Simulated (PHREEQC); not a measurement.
1.1 mol of Quartz (SiO2) reacts with 1 kg of water at 40 °C by the database's rate law, with 3.2 m² per mol, salt factor 1. O2 is buffered at 0.21 atm. CO2 is held at log p = -3.4 (atm). Precipitation was switched off in this run.

Base run: PHREEQC, ion-association model, phreeqc.dat. Each further column changes one thing. The table gives dissolved Si (mol/kgw).

```csv
time (s),base,surface area ten times larger,temperature from 40 to 55 °C
62500,2.54e-8,2.54e-7,1.23e-7
125000,5.09e-8,5.08e-7,2.47e-7
187500,7.63e-8,7.61e-7,3.70e-7
312500,1.27e-7,1.27e-6,6.17e-7
375000,1.53e-7,1.52e-6,7.40e-7
437500,1.78e-7,1.77e-6,8.63e-7
562500,2.29e-7,2.27e-6,1.11e-6
625000,2.54e-7,2.52e-6,1.23e-6
687500,2.80e-7,2.77e-6,1.35e-6
750000,3.05e-7,3.02e-6,1.48e-6
812500,3.30e-7,3.27e-6,1.60e-6
937500,3.81e-7,3.77e-6,1.85e-6
1000000,4.07e-7,4.02e-6,1.97e-6
```

Constants without temperature data keep their 25 °C values here.
